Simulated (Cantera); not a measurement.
## Reactions in the system B-Cl-O

Source: NASA polynomial tables (part measured, part estimated), evaluated in Cantera. Values are per mole of reaction as written; species without (g) are pure solids or liquids, kept so even where they would boil at 1 bar. The tables' values for BOCl are old estimates.

6 BOCl(g) → 2 O3(g) + 3 Cl2(g) + 6 B

```
T (K)  ΔH° (kJ)  ΔS° (J/K)  ΔG° (kJ)  log10 K
-----  --------  ---------  --------  -------
300      2181.3     -242.5    2254.1  -392.46
673      2182.8     -241.5    2345.4  -182.03
748      2184.5     -239.3    2363.4  -165.04
823      2186.2     -237.0    2381.3  -151.13
898      2188.1     -234.8    2399.0  -139.54
973      2190.1     -232.7    2416.5  -129.73
1048     2192.2     -230.6    2433.9  -121.31
1123     2194.3     -228.7    2451.1  -114.01
1198     2196.4     -226.9    2468.2  -107.61
1273     2198.6     -225.1    2485.2  -101.97
1348     2200.8     -223.4    2502.0   -96.95
```

2 BOCl(g) → B2O2(g) + Cl2(g)

```tsv
T (K)	ΔH° (kJ)	ΔS° (J/K)	ΔG° (kJ)	log10 K
300	176.6	-9.2	179.3	-31.22
673	176.7	-8.7	182.6	-14.17
748	176.7	-8.7	183.2	-12.80
823	176.7	-8.7	183.9	-11.67
898	176.7	-8.7	184.6	-10.73
973	176.7	-8.7	185.2	-9.94
1048	176.7	-8.7	185.9	-9.26
1123	176.7	-8.8	186.5	-8.68
1198	176.7	-8.8	187.2	-8.16
1273	176.7	-8.8	187.8	-7.71
1348	176.7	-8.8	188.5	-7.30
```
